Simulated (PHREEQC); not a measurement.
Part of a PHREEQC output (ion-association model, phreeqc.dat) (species under 1e-09 mol/kgw left out):

```
Initial solution 1.

-----------------------------Solution composition------------------------------

	Elements           Molality       Moles

	F                 1.503e-01   1.503e-01
	Si                8.200e-06   8.200e-06
	Tma               2.500e-04   2.500e-04

----------------------------Description of solution----------------------------

                                       pH  =   1.921      Charge balance
                                       pe  =   4.000
    Specific Conductance (µS/cm,  20°C)  = 4214
                        Density (g/cm³)  =   0.99952
                               Volume (L)  =   1.00351
                        Activity of water  =   0.997
                 Ionic strength (mol/kgw)  =   1.353e-02
                       Mass of water (kg)  =   1.000e+00
                 Total alkalinity (eq/kg)  =  -1.500e-01
                       Temperature (°C)  =  20.00
                  Electrical balance (eq)  =  -1.573e-15
 Percent error, 100*(Cat-|An|)/(Cat+|An|)  =  -0.00
                               Iterations  =  18
                                  Total H  = 1.111624e+02
                                  Total O  = 5.550622e+01

----------------------------Distribution of species----------------------------

                                               Log       Log       Log    mole V
   Species          Molality    Activity  Molality  Activity     Gamma  cm³/mol

   H+              1.327e-02   1.200e-02    -1.877    -1.921    -0.044      0.00
   H2O             5.551e+01   9.973e-01     1.744    -0.001     0.000     18.05
F             1.503e-01
   HF              1.323e-01   1.327e-01    -0.879    -0.877     0.001     12.26
   F-              9.084e-03   8.060e-03    -2.042    -2.094    -0.052     -1.31
   HF2-            4.422e-03   3.935e-03    -2.354    -2.405    -0.051     21.89
   SiF6-2          8.200e-06   5.202e-06    -5.086    -5.284    -0.198     42.53
Si            8.200e-06
   SiF6-2          8.200e-06   5.202e-06    -5.086    -5.284    -0.198     42.53
Tma           2.500e-04
   Tma+            2.500e-04   2.223e-04    -3.602    -3.653    -0.051     (0)

------------------------------Saturation indices-------------------------------

  Phase               SI** log IAP   log K(293 K,   1 atm)

  Chalcedony      -11.81    -15.42   -3.61  SiO2
  H2(g)           -11.88    -14.97   -3.09  H2
  H2O(g)           -1.63     -0.00    1.63  H2O
  O2(g)           -61.23    -64.08   -2.85  O2
  Quartz          -11.37    -15.42   -4.06  SiO2
  SiO2(a)         -12.67    -15.42   -2.75  SiO2

**For a gas, SI = log10(fugacity). Fugacity = pressure * phi / 1 atm.
  For ideal gases, phi = 1.
```

### Question
What share of the F does its main species hold, and what mean charge does dissolved F carry?

### Answer
HF holds 88 % of the F; over all its species the charge per F is -0.09.

No solid was allowed to form. (CH3)4N+ isn't in the database: it is added as a free cation with an ion size of 4 Å. SiF6-2 is the database's only silicon fluoride. Rows of some solids may be left out of the saturation table. The pe isn't typed and stays at its default of 4, so the indices of metals, sulfur and redox gases mean little. The printed conductance leaves out ions that have no diffusion coefficient in the database.
